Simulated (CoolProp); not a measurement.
A simple Rankine cycle with isopentane: condensing at 302.15 K, boiler at 1.54 MPa, turbine inlet 452.1 K, turbine efficiency 0.6, pump efficiency 0.8, no recuperator. Each further row changes one setting.

Computed with CoolProp (reference Helmholtz-energy equation of state, Lemmon 2006). It is a short technical equation, of lower accuracy than the large ones.

| case | thermal efficiency (%) | net work (kJ/kg) | heat in (kJ/kg) | turbine exit temperature (K) | volume ratio over the turbine |
|---|---|---|---|---|---|
| as stated | 11.1 | 68.2 | 612 | 406.3 | 16.0 |
| turbine inlet 472.1 K | 11.0 | 72.8 | 664 | 427.8 | 15.6 |
| condensing temperature 294.15 K | 12.0 | 75.5 | 631 | 402.6 | 21.1 |
| boiler pressure 1.08 MPa | 9.9 | 62.1 | 625 | 414.9 | 10.6 |
| turbine efficiency 0.5 | 9.2 | 56.4 | 612 | 411.7 | 16.2 |
